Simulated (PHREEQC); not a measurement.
0.35 mol of Quartz (SiO2) reacts with 1 kg of water at 25 °C by the database's rate law, with 66 m² per mol, salt factor 1. Oxygen alone is held at its pressure in air (log pO2 = -0.68). CO2 from the air is kept out. Precipitation was switched off in this run.

Base run: PHREEQC, ion-association model, phreeqc.dat. Each further column changes one thing. The table gives dissolved Si (mol/kgw).

```
time (s)     base  surface area ten times larger  temperature from 25 to 40 °C
--------  -------  -----------------------------  ----------------------------
100000    4.69e-8                        4.68e-7                       2.67e-7
251000    1.18e-7                        1.17e-6                    (withheld)
1000000   4.68e-7                        4.59e-6                    (withheld)
3980000   1.85e-6                        1.71e-5                       1.03e-5
1.00e7    4.59e-6                        3.78e-5                    (withheld)
2.51e7    1.11e-5                        7.07e-5                    (withheld)
1.00e8    3.78e-5                       0.000104                    (withheld)
```

Task: Fill in the missing entries.

Result: 
- 251000, temperature from 25 to 40 °C: 6.69e-7
- 1000000, temperature from 25 to 40 °C: 2.65e-6
- 1.00e7, temperature from 25 to 40 °C: 2.47e-5
- 2.51e7, temperature from 25 to 40 °C: 5.54e-5
- 1.00e8, temperature from 25 to 40 °C: 0.000135

 Away from 25 °C the constants follow the database's enthalpies or fits; those with neither stay at their 25 °C values.
